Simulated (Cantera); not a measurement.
Source: NASA polynomial tables (part measured, part estimated), evaluated in Cantera. Values are per mole of reaction as written; species without (g) are pure solids or liquids, kept so even where they would boil at 1 bar. VN, VO: taken at fixed stoichiometry.

V2O4 + 2 N(g) = 2 VN + 4 O(g)

```csv
T (K),ΔH° (kJ),ΔS° (J/K),ΔG° (kJ),log10 K,condensed phases
798,1031.8,276.7,811.0,-53.09,"V2O4(s), VN(s)"
948,(withheld),(withheld),(withheld),(withheld),"V2O4(s), VN(s)"
1098,1028.5,273.1,728.6,-34.66,"V2O4(s), VN(s)"
1248,1026.8,271.7,687.7,-28.78,"V2O4(s), VN(s)"
1398,1025.1,270.4,647.1,-24.18,"V2O4(s), VN(s)"
1548,(withheld),(withheld),(withheld),(withheld),"V2O4(s), VN(s)"
1698,1021.6,268.1,566.3,-17.42,"V2O4(s), VN(s)"
1848,(withheld),(withheld),(withheld),(withheld),"V2O4(l), VN(s)"
1998,900.0,201.4,497.6,-13.01,"V2O4(l), VN(s)"
```

Q: Fill in the missing entries.

A: 
- 948, ΔH° (kJ): 1030.2
- 948, ΔS° (J/K): 274.8
- 948, ΔG° (kJ): 769.7
- 948, log10 K: -42.41
- 1548, ΔH° (kJ): 1023.4
- 1548, ΔS° (J/K): 269.2
- 1548, ΔG° (kJ): 606.6
- 1548, log10 K: -20.47
- 1848, ΔH° (kJ): 906.8
- 1848, ΔS° (J/K): 204.9
- 1848, ΔG° (kJ): 528.1
- 1848, log10 K: -14.93
